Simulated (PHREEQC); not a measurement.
Model water analysis in mg/L, 10 °C, pH 7.45, pe -1.5: Na 15.8; K 1.71; Ca 6.53; Mg 37; Cl 81.9; S(6) as SO4 14.4; Alkalinity as HCO3 96.5; Zn 0.921; Si as SiO2 0.739; Sr 0.393; B 0.0275; Ba 1.64; Mn(2) 0.0243.

Valence states are taken as typed.

Model: ion-association model, phreeqc.dat, run in PHREEQC.

| quantity | before | after |
|---|---|---|
| CO2 (mol/kgw) | 0.000148 | 1.41e-5 |
| Zn+2 (mol/kgw) | 1.03e-5 | 3.15e-6 |
| CO3-2 (mol/kgw) | 1.79e-6 | 1.71e-5 |
| Mn+2 (mol/kgw) | 3.70e-7 | 2.40e-7 |
| ZnOH+ (mol/kgw) | 7.57e-8 | 2.33e-7 |
| Zn(OH)2 (mol/kgw) | 7.48e-8 | 2.30e-6 |
| SI of Quartz (SiO2) | -0.70 | -0.71 |
| SI of Barite (BaSO4) | +0.90 | +0.90 |

**Question.** What was changed between the two runs?
A. pH from 7.45 to 7.75 at the same alkalinity
B. Cl from 81.9 to 41 mg/L
C. pH from 7.45 to 8.45 at the same alkalinity

**Answer.** C, pH from 7.45 to 8.45 at the same alkalinity

No solid was allowed to form. Some of these states are supersaturated (in Barite, for instance). Away from 25 °C the constants follow the database's enthalpies or fits; those with neither stay at their 25 °C values. The database's zinc carbonate complexes are estimates, stronger than later reviews accept.
